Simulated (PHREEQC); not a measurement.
**City or well water (model solution)**

Synthetic water in mg/L, 25 °C, pH 6.73, pe 0.9: Na 83.5; K 103; Ca 73.3; Mg 6.69; Cl 9.96; S(6) as SO4 54.9; Alkalinity as HCO3 517; Sr 2.78; Ba 2.75; N(-3) as NH4 0.152.

Valence states are taken as typed.

Equilibrium calculation in PHREEQC: ion-association model, phreeqc.dat.

```json
{
  "ionic_strength": "0.0124 mol/kgw",
  "specific_conductance": "973 µS/cm",
  "charge_balance_error": "3.5 %"
}
```

```
species  molality  activity   log γ
-------  --------  --------  ------
HCO3-     0.00832   0.00746  -0.047
Na+       0.00362   0.00324  -0.048
CO2       0.00312   0.00313   0.001
K+        0.00263   0.00234  -0.050
Ca+2      0.00166   0.00107  -0.190
SO4-2    0.000487  0.000313  -0.192
Cl-      0.000281  0.000251  -0.050
Mg+2     0.000248  0.000161  -0.186
CaHCO3+  0.000113  0.000102  -0.047
CaSO4     5.92e-5   5.94e-5   0.001
Sr+2      2.83e-5   1.83e-5  -0.189
Ba+2      1.74e-5   1.11e-5  -0.196
MgHCO3+   1.58e-5   1.41e-5  -0.050
```

No solid was allowed to form. Saturation is exceeded, for instance for Barite; the values hold only as long as no solid forms.
